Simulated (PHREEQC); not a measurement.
PHREEQC input (ion-association model, wateq4f.dat):

```
SOLUTION_MASTER_SPECIES
  Amm  AmmH+  0  AmmH  17.031  # ammonia with no redox link, constants of NH4+
SOLUTION_SPECIES
  AmmH+ = AmmH+
    -log_k 0
  AmmH+ = Amm + H+
    -log_k -9.252
    -delta_h 12.48 kcal
    -analytic 0.6322 -0.001225 -2835.76
    -gamma 2.5 0.0
  AmmH+ + SO4-2 = AmmHSO4-
    -log_k 1.11
    -gamma 5.0 0.0
PHASES
  Amm(g)
    Amm = Amm
    -log_k 1.770
    -delta_h -8.170 kcal
EXCHANGE_SPECIES
  AmmH+ + X- = AmmHX
    -log_k 0.6
SOLUTION 1
  temp 25
  units mmol/kgw
  pH 7 charge
  F 38.245
  Cs 0.047
  Si 0.033
  Amm 0.066
SOLUTION 2
  temp 25
  units mmol/kgw
  pH 7 charge
  Amm 25
  C(4) 0.34
  Na 0.34
END
SELECTED_OUTPUT 1
  -reset false
  -pH true
  -pe true
  -ionic_strength true
  -water true
  -totals Amm C Cs F Na Si C(-4) C(4)
  -molalities H+ CO3-2 Cs+ F- Na+ H4SiO4 H3SiO4- H2SiO4-2 CO2 HCO3-
    NaCO3- NaHCO3 O2 OH- SiF6-2 HF HF2- H2F2 NaF AmmH+
    Amm
  -saturation_indices SiO2(a) Nahcolite Natron
PRINT
  -reset false
MIX 1
  1 1
  2 0
EQUILIBRIUM_PHASES 1
  O2(g) -0.68 10
END
# ... the last block is repeated for the other 20 points of share of solution B
```

Selected output (columns that matter, 21 of 21 rows; share of solution B added in front):

```
share of solution B	pH	mu	Amm	C	Cs	F	Na	Si	m_H+	m_CO3-2	m_Cs+	si_SiO2(a)	si_Nahcolite	si_Natron
0	2.3389	0.0050554	6.6e-05	0	4.7e-05	0.038245	0	3.3e-05	0.0049094	0	4.7e-05	-8.4245	-1000	-1000
0.05	2.4126	0.0055602	0.0013127	1.7e-05	4.465e-05	0.036333	1.7e-05	3.135e-05	0.0041545	3.2327e-17	4.465e-05	-8.4207	-12.965	-24.926
0.1	2.4917	0.0061389	0.0025594	3.4e-05	4.23e-05	0.03442	3.4e-05	2.97e-05	0.0034736	9.4337e-17	4.23e-05	-8.4068	-12.286	-23.868
0.15	2.5762	0.0067933	0.0038061	5.1e-05	3.995e-05	0.032508	5.1e-05	2.805e-05	0.0028684	2.1194e-16	3.995e-05	-8.3781	-11.851	-23.175
0.2	2.6665	0.0075216	0.0050528	6.8e-05	3.76e-05	0.030596	6.8e-05	2.64e-05	0.002337	4.351e-16	3.76e-05	-8.329	-11.512	-22.623
0.25	2.7636	0.0083194	0.0062995	8.5e-05	3.525e-05	0.028684	8.5e-05	2.475e-05	0.0018752	8.6394e-16	3.525e-05	-8.2524	-11.223	-22.142
0.3	2.8689	0.0091801	0.0075462	0.000102	3.29e-05	0.026771	0.000102	2.31e-05	0.0014763	1.711e-15	3.29e-05	-8.1388	-10.962	-21.697
0.35	2.9853	0.010096	0.0087928	0.000119	3.055e-05	0.024859	0.000119	2.145e-05	0.0011329	3.4676e-15	3.055e-05	-7.9746	-10.713	-21.267
0.4	3.1181	0.01106	0.01004	0.000136	2.82e-05	0.022947	0.000136	1.98e-05	0.0008371	7.4215e-15	2.82e-05	-7.7379	-10.466	-20.832
0.45	3.2775	0.012064	0.011286	0.000153	2.585e-05	0.021035	0.000153	1.815e-05	0.00058187	1.766e-14	2.585e-05	-7.3876	-10.207	-20.363
0.5	3.4864	0.013103	0.012533	0.00017	2.35e-05	0.019122	0.00017	1.65e-05	0.00036076	5.2125e-14	2.35e-05	-6.8319	-9.9084	-19.812
0.55	3.8188	0.01417	0.01378	0.000187	2.115e-05	0.01721	0.000187	1.485e-05	0.0001683	2.6854e-13	2.115e-05	-5.7764	-9.4958	-19.027
0.6	5.463	0.015249	0.015026	0.000204	1.88e-05	0.015298	0.000204	1.32e-05	3.8293e-06	5.0552e-10	1.88e-05	-2.1666	-7.8355	-15.687
0.65	8.6304	0.013622	0.016273	0.000221	1.645e-05	0.013386	0.000221	1.155e-05	2.5935e-09	6.0221e-06	1.645e-05	-2.2537	-6.8799	-11.527
0.7	9.0126	0.011752	0.01752	0.000238	1.41e-05	0.011473	0.000238	9.8999e-06	1.0696e-09	1.4811e-05	1.41e-05	-2.3592	-6.824	-11.053
0.75	9.2689	0.0098908	0.018766	0.000255	1.175e-05	0.0095612	0.000255	8.2499e-06	5.8925e-10	2.6739e-05	1.175e-05	-2.4858	-6.7771	-10.716
0.8	9.4871	0.0080422	0.020013	0.000272	9.3999e-06	0.0076489	0.000272	6.6e-06	3.5402e-10	4.3199e-05	9.3999e-06	-2.6431	-6.7403	-10.429
0.85	9.7008	0.0062151	0.02126	0.000289	7.0499e-06	0.0057367	0.000289	4.95e-06	2.1467e-10	6.6684e-05	7.0499e-06	-2.8495	-6.7178	-10.162
0.9	9.9383	0.0044292	0.022506	0.000306	4.7e-06	0.0038245	0.000306	3.3e-06	1.2304e-10	0.00010207	4.7e-06	-3.1449	-6.7206	-9.8968
0.95	10.248	0.0027429	0.023753	0.000323	2.35e-06	0.0019122	0.000323	1.65e-06	5.9641e-11	0.00015962	2.35e-06	-3.6461	-6.7825	-9.6198
1	10.733	0.0014074	0.025	0.00034	0	0	0.00034	0	1.9222e-11	0.00025121	0	-1000	-7.0167	-9.3395
```

wateq4f.dat counts part of the HF as a dimer, H2F2, which phreeqc.dat doesn't know; its constant is uncertain. SiF6-2 is the database's only silicon fluoride.
